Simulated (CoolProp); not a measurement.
A single-stage vapour-compression cycle with the fluid: evaporating at 281.15 K (dew point), condensing at 326.15 K (bubble point), superheat 10 K, subcooling 2 K, compressor efficiency 0.6, no pressure losses. The same conditions are run with several fluids, on thermodynamics alone (safety and materials aside).

Model: reference Helmholtz-energy equation of state of each fluid (acetone: Lemmon 2006; R1224YDZ: Akasaka 2023; vinyl chloride: Thol 2022; R134a: Tillner-Roth 1994; propylene: Lemmon 2013; R123: Younglove 1994), in CoolProp.

```json
[
 {"fluid": "acetone", "cooling COP": "3.33", "pressure ratio": "6.50", "discharge temperature (K)": "392.6", "refrigerating effect (kJ/kg)": "471", "volumetric capacity (kJ/m³)": "161"},
 {"fluid": "R1224YDZ", "cooling COP": "3.13", "pressure ratio": "4.67", "discharge temperature (K)": "348.4", "refrigerating effect (kJ/kg)": "131", "volumetric capacity (kJ/m³)": "641"},
 {"fluid": "vinyl chloride", "cooling COP": "3.21", "pressure ratio": "3.67", "discharge temperature (K)": "390.0", "refrigerating effect (kJ/kg)": "279", "volumetric capacity (kJ/m³)": "1740"},
 {"fluid": "R134a", "cooling COP": "2.93", "pressure ratio": "3.66", "discharge temperature (K)": "356.5", "refrigerating effect (kJ/kg)": "139", "volumetric capacity (kJ/m³)": "2510"},
 {"fluid": "propylene", "cooling COP": "2.83", "pressure ratio": "2.97", "discharge temperature (K)": "361.8", "refrigerating effect (kJ/kg)": "265", "volumetric capacity (kJ/m³)": "3880"},
 {"fluid": "R123", "cooling COP": "3.23", "pressure ratio": "5.01", "discharge temperature (K)": "356.9", "refrigerating effect (kJ/kg)": "141", "volumetric capacity (kJ/m³)": "423"}
]
```
